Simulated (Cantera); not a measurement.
Input (Python, Cantera):

```python
import numpy as np
import cantera as ct

gas = ct.Solution("gri30.yaml")
gas.TPX = 1673, 101325, {'CH4': 1, 'H2O': 1.4}
reactor = ct.IdealGasConstPressureReactor(gas, energy="off", clone=False)
net = ct.ReactorNet([reactor])
net.rtol, net.atol = 1e-08, 1e-18
show = ['CH4', 'H2O', 'C2H2', 'CH2O', 'H2O2']
times = np.geomspace(0.0003, 3, 11)

steps = ct.SolutionArray(gas, extra=["t"])
rows = []
print(f"{'t/s':>10s}{'T/K':>9s}{'P/Pa':>11s}" + "".join(f"{s:>11s}" for s in show))
for t in times:
    while net.time < t:
        t_next = net.step()
        steps.append(gas.state, t=t_next)
    rows.append([np.interp(t, steps.t, y) for y in (steps.T, steps.P, *steps(*show).X.T)])
    print(f"{t:10.3e}{rows[-1][0]:9.1f}{rows[-1][1]:11.4g}" + "".join(f"{x:11.3e}" for x in rows[-1][2:]))
rate = np.gradient(steps.T, steps.t)
print("integrator steps:", len(steps.t))
if steps.T.max() > steps.T[0] + 200:
    print(f"time of steepest temperature rise: {steps.t[rate.argmax()]:.4e} s")
gas.TPX = 1673, 101325, {'CH4': 1, 'H2O': 1.4}
gas.equilibrate("TP")
print(f"equilibrium (TP): T = {gas.T:.1f} K  " + "  ".join(f"{s} {gas[s].X[0]:.3e}" for s in show))
```

It prints:

```
       t/s      T/K       P/Pa        CH4        H2O       C2H2       CH2O       H2O2
 3.000e-04   1673.0  1.013e+05  4.073e-01  5.817e-01  1.304e-04  1.452e-05  5.655e-12
 7.536e-04   1673.0  1.013e+05  3.865e-01  5.760e-01  2.050e-03  3.108e-05  8.363e-12
 1.893e-03   1673.0  1.013e+05  3.378e-01  5.567e-01  1.540e-02  2.570e-05  6.987e-12
 4.755e-03   1673.0  1.013e+05  2.642e-01  5.220e-01  4.567e-02  1.424e-05  5.074e-12
 1.194e-02   1673.0  1.013e+05  1.798e-01  4.813e-01  7.715e-02  7.332e-06  3.934e-12
 3.000e-02   1673.0  1.013e+05  1.043e-01  4.386e-01  1.001e-01  3.519e-06  3.269e-12
 7.536e-02   1673.0  1.013e+05  5.679e-02  3.909e-01  1.057e-01  1.659e-06  2.700e-12
 1.893e-01   1673.0  1.013e+05  3.805e-02  3.293e-01  9.038e-02  8.408e-07  1.819e-12
 4.755e-01   1673.0  1.013e+05  3.007e-02  2.542e-01  6.259e-02  4.277e-07  9.470e-13
 1.194e+00   1673.0  1.013e+05  2.190e-02  1.815e-01  3.443e-02  2.091e-07  4.280e-13
 3.000e+00   1673.0  1.013e+05  1.362e-02  1.271e-01  1.373e-02  1.166e-07  1.939e-13
integrator steps: 1452
equilibrium (TP): T = 1673.0 K  CH4 5.956e-07  H2O 8.293e-02  C2H2 4.140e-11  CH2O 6.489e-08  H2O2 7.755e-14
```

Computed with Cantera and GRI-Mech 3.0 (53 species, 325 reactions).
